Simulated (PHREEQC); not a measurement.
PHREEQC input (ion-association model, wateq4f.dat):

```
SOLUTION 1
  temp 25
  units mol/kgw
  pH 7 charge
  Cl 0.029
  S(6) 0.00017
  Cu(2) 0.00017
END
```

Output (species under 1e-12 mol/kgw left out):

```
Initial solution 1.

-----------------------------Solution composition------------------------------

	Elements           Molality       Moles

	Cl                2.900e-02   2.900e-02
	Cu(2)             1.700e-04   1.700e-04
	S(6)              1.700e-04   1.700e-04

----------------------------Description of solution----------------------------

                                       pH  =   1.597      Charge balance
                                       pe  =   4.000
                        Activity of water  =   0.999
                 Ionic strength (mol/kgw)  =   2.946e-02
                       Mass of water (kg)  =   1.000e+00
                 Total alkalinity (eq/kg)  =  -2.900e-02
                       Temperature (°C)  =  25.00
                  Electrical balance (eq)  =   6.208e-13
 Percent error, 100*(Cat-|An|)/(Cat+|An|)  =   0.00
                               Iterations  =  10
                                  Total H  = 1.110414e+02
                                  Total O  = 5.550690e+01

----------------------------Distribution of species----------------------------

                                               Log       Log       Log    mole V
   Species          Molality    Activity  Molality  Activity     Gamma  cm³/mol

   H+              2.890e-02   2.528e-02    -1.539    -1.597    -0.058      0.00
   H2O             5.551e+01   9.990e-01     1.744    -0.000     0.000     18.07
Cl            2.900e-02
   Cl-             2.899e-02   2.453e-02    -1.538    -1.610    -0.073     (0)
   CuCl+           6.917e-06   5.868e-06    -5.160    -5.232    -0.071     (0)
   CuCl2           7.676e-08   7.729e-08    -7.115    -7.112     0.003     (0)
   CuCl3-          7.928e-12   6.725e-12   -11.101   -11.172    -0.071     (0)
Cu(2)         1.700e-04
   Cu+2            1.624e-04   8.889e-05    -3.790    -4.051    -0.262     (0)
   CuCl+           6.917e-06   5.868e-06    -5.160    -5.232    -0.071     (0)
   CuSO4           6.404e-07   6.447e-07    -6.194    -6.191     0.003     (0)
   CuCl2           7.676e-08   7.729e-08    -7.115    -7.112     0.003     (0)
   CuOH+           4.141e-11   3.513e-11   -10.383   -10.454    -0.071     (0)
   CuCl3-          7.928e-12   6.725e-12   -11.101   -11.172    -0.071     (0)
S(6)          1.700e-04
   HSO4-           1.025e-04   8.732e-05    -3.989    -4.059    -0.070     (0)
   SO4-2           6.681e-05   3.552e-05    -4.175    -4.449    -0.274     (0)
   CuSO4           6.404e-07   6.447e-07    -6.194    -6.191     0.003     (0)

------------------------------Saturation indices-------------------------------

  Phase               SI** log IAP   log K(298 K,   1 atm)

  Antlerite       -18.51    -10.22    8.29  Cu3(OH)4SO4
  Atacamite       -12.26     -4.92    7.34  Cu2(OH)3Cl
  Brochantite     -26.41    -11.07   15.34  Cu4(OH)6SO4
  Chalcanthite     -5.86     -8.50   -2.64  CuSO4:5H2O
  Cu(OH)2          -9.50     -0.86    8.64  Cu(OH)2
  CuOCuSO4        -20.89     -9.36   11.53  CuO:CuSO4
  CuSO4           -11.51     -8.50    3.01  CuSO4
  H2(g)           -11.19    -14.34   -3.15  H2
  H2O(g)           -1.51     -0.00    1.51  H2O
  Langite         -27.86    -11.07   16.79  Cu4(OH)6SO4:H2O
  Melanothallite  -11.00     -7.27    3.73  CuCl2
  O2(g)           -60.80    -63.69   -2.89  O2
  Tenorite         -8.48     -0.86    7.62  CuO

**For a gas, SI = log10(fugacity). Fugacity = pressure * phi / 1 atm.
  For ideal gases, phi = 1.
```

Precipitation was switched off in this run. Rows of some solids may be left out of the saturation table. The pe isn't typed and stays at its default of 4, so the indices of metals, sulfur and redox gases mean little.
